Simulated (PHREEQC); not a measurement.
Part of a PHREEQC output (ion-association model, wateq4f.dat) (species under 1e-09 mol/kgw left out):

```
Initial solution 1.

-----------------------------Solution composition------------------------------

	Elements           Molality       Moles

	Fe(2)             2.100e-02   2.100e-02
	Li                8.000e-03   8.000e-03
	Na                2.300e-04   2.300e-04
	S(6)              2.500e-02   2.500e-02

----------------------------Description of solution----------------------------

                                       pH  =   7.994      Charge balance
                                       pe  =   4.000
                        Activity of water  =   0.999
                 Ionic strength (mol/kgw)  =   6.479e-02
                       Mass of water (kg)  =   1.000e+00
                 Total alkalinity (eq/kg)  =   2.300e-04
                       Temperature (°C)  =  25.00
                  Electrical balance (eq)  =   1.884e-11
 Percent error, 100*(Cat-|An|)/(Cat+|An|)  =   0.00
                               Iterations  =   8
                                  Total H  = 1.110127e+02
                                  Total O  = 5.560645e+01

----------------------------Distribution of species----------------------------

                                               Log       Log       Log    mole V
   Species          Molality    Activity  Molality  Activity     Gamma  cm³/mol

   OH-             1.244e-06   9.873e-07    -5.905    -6.006    -0.100     (0)
   H+              1.202e-08   1.013e-08    -7.920    -7.994    -0.074      0.00
   H2O             5.551e+01   9.992e-01     1.744    -0.000     0.000     18.07
Fe(2)         2.100e-02
   Fe+2            1.316e-02   5.934e-03    -1.881    -2.227    -0.346     (0)
   FeSO4           7.615e-03   7.730e-03    -2.118    -2.112     0.006     (0)
   FeOH+           2.285e-04   1.850e-04    -3.641    -3.733    -0.092     (0)
   Fe(OH)2         1.530e-07   1.553e-07    -6.815    -6.809     0.006     (0)
Li            8.000e-03
   Li+             7.749e-03   6.351e-03    -2.111    -2.197    -0.086     (0)
   LiSO4-          2.507e-04   2.031e-04    -3.601    -3.692    -0.092     (0)
Na            2.300e-04
   Na+             2.219e-04   1.794e-04    -3.654    -3.746    -0.092     (0)
   NaSO4-          8.092e-06   6.586e-06    -5.092    -5.181    -0.089     (0)
S(6)          2.500e-02
   SO4-2           1.713e-02   7.326e-03    -1.766    -2.135    -0.369     (0)
   FeSO4           7.615e-03   7.730e-03    -2.118    -2.112     0.006     (0)
   LiSO4-          2.507e-04   2.031e-04    -3.601    -3.692    -0.092     (0)
   NaSO4-          8.092e-06   6.586e-06    -5.092    -5.181    -0.089     (0)
   HSO4-           8.967e-09   7.217e-09    -8.047    -8.142    -0.094     (0)

------------------------------Saturation indices-------------------------------

  Phase               SI** log IAP   log K(298 K,   1 atm)

  H2(g)           -23.99    -27.14   -3.15  H2
  H2O(g)           -1.51     -0.00    1.51  H2O
  Melanterite      -2.15     -4.36   -2.21  FeSO4:7H2O
  Mirabilite       -8.52     -9.63   -1.11  Na2SO4:10H2O
  O2(g)           -35.21    -38.10   -2.89  O2
  Thenardite       -9.45     -9.63   -0.18  Na2SO4

**For a gas, SI = log10(fugacity). Fugacity = pressure * phi / 1 atm.
  For ideal gases, phi = 1.
```

Task: What share of the Fe does its main species hold, and what mean charge does dissolved Fe carry?

Result: Fe+2 holds 63 % of the Fe; over all its species the charge per Fe is 1.26.

This is a speciation only: nothing precipitates in the calculation. Rows of some solids may be left out of the saturation table. The pe isn't typed and stays at its default of 4, so the indices of metals, sulfur and redox gases mean little.
